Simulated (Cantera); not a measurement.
What does this Cantera script print?

```python
import numpy as np
import cantera as ct

gas_names = """
    C CN CO CO2 C2 CCN CNC C2N2 C2O C3 C3O2 C4 C4N2 C5 N NCO NO NO2 NO3 N2 N2O O O2 O3 Si SiC SiC2 SiN
    SiO SiO2 Si2 Si2C Si2N Si3
""".split()
cond_names = """
    C(gr) Si(cr) Si(L) SiC(b) SiO2(Lqz) SiO2(hqz) SiO2(L) Si2N2O(s) Si3N4(a)
""".split()


# ... load() reads the species with a 1 bar reference pressure and builds the phases ...
atoms = {
    'SiC': {'Si': 1, 'C': 1},
    'CO2': {'C': 1, 'O': 2},
    'N2': {'N': 2},
}
top_T = {'C(gr)': 4500, 'SiC(b)': 3050, 'Si2N2O(s)': 2100, 'Si3N4(a)': 2400}  # K; cautious upper limits of use, not melting points


# ... equilibrate(T, P, feed) seeds the gas with the atoms and calls Mixture.equilibrate('TP', solver="vcs", rtol=1e-11, max_steps=5000) ...
results = []
feed = {'SiC': 1, 'CO2': 0.1, 'N2': 790}  # mol
T = 2198  # K
P = 101325  # Pa
mix = equilibrate(T, P, feed)
results.append((T, P, feed, dict(zip(mix.species_names, mix.species_moles))))
print(gas.report(threshold=0.001))
for i in range(1, mix.n_phases):
    print(f"{mix.phase(i).name:16s} {mix.phase_moles(i):12.5e} mol")
```

It prints:

```
       temperature   2198 K
          pressure   1.0132e+05 Pa
           density   0.15533 kg/m^3
  mean mol. weight   28.015 kg/kmol
   phase of matter   gas

                          1 kg             1 kmol
                     ---------------   ---------------
          enthalpy        2.2586e+06        6.3274e+07  J
   internal energy        1.6063e+06        4.4999e+07  J
           entropy            9115.8        2.5538e+05  J/K
    Gibbs function       -1.7778e+07       -4.9805e+08  J
 heat capacity c_p              1297             36334  J/K
 heat capacity c_v            1000.2             28020  J/K

                      mass frac. Y      mole frac. X     chem. pot. / RT
                     ---------------   ---------------   ---------------
                N2           0.99961           0.99964           -27.251
     [  +33 minor]        0.00039277        0.00036192

C(gr)             0.00000e+00 mol
Si(L)             0.00000e+00 mol
SiC(b)            8.99601e-01 mol
SiO2(L)           0.00000e+00 mol
Si3N4(a)          0.00000e+00 mol
```

Method: chemical equilibrium by Gibbs-energy minimisation in Cantera with the NASA 1993 tables (ideal gas, pure condensed phases). The tables' values for SiN are old estimates; treat these amounts as uncertain.
